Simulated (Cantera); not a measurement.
Charge: 1 mol CH₄, 2.5 mol NH₃, 4.7 mol H₂, 2.3 mol H₂O, at 548.15 K and 0.00133 bar.

Equilibrium computed with Cantera from the NASA thermochemical tables; the gas is ideal and each condensed phase is pure. Candidate condensed phases: C, C₆H₆, C₇H₈, C₈H₁₈, H₂O; 136 gas species. Equilibrium is a limit: real reactors are often held back by kinetics, nucleation or transport.

Base state: H₂ 0.659, H₂O 0.169, N₂ 0.0955, CH₄ 0.0730, CO₂ 0.00316, CO 0.000207, NH₃ 2.41e-5 (mole fractions); condensed: gas only.

What changes in the equilibrium state with this change: temperature from 548.15 K to 1375 K?


| species | before | after |
|---|---|---|
| H₂ | 0.659 | 0.767 |
| H₂O | 0.169 | 0.0833 |
| N₂ | 0.0955 | 0.0833 |
| CH₄ | 0.0730 | <1e-9 |
| CO | 0.000207 | 0.0633 |
| H | <1e-9 | 8.22e-5 |
| NH₃ | 2.41e-5 | 2.41e-8 |

What changes in the equilibrium state with this change: H₂O from 2.3 to 0.57 mol?


```tsv
species	before	after
H₂	0.659	0.750
N₂	0.0955	0.111
CH₄	0.0730	0.0884
H₂O	0.169	0.0501
CO₂	0.00316	0.000199
CO	0.000207	5.03e-5
```

What changes in the equilibrium state with this change: H₂O from 2.3 to 0.73 mol?


| species | before | after |
|---|---|---|
| H₂ | 0.659 | 0.740 |
| N₂ | 0.0955 | 0.109 |
| CH₄ | 0.0730 | 0.0870 |
| H₂O | 0.169 | 0.0631 |
| CO₂ | 0.00316 | 0.000329 |
| CO | 0.000207 | 6.49e-5 |
| NH₃ | 2.41e-5 | 3.08e-5 |
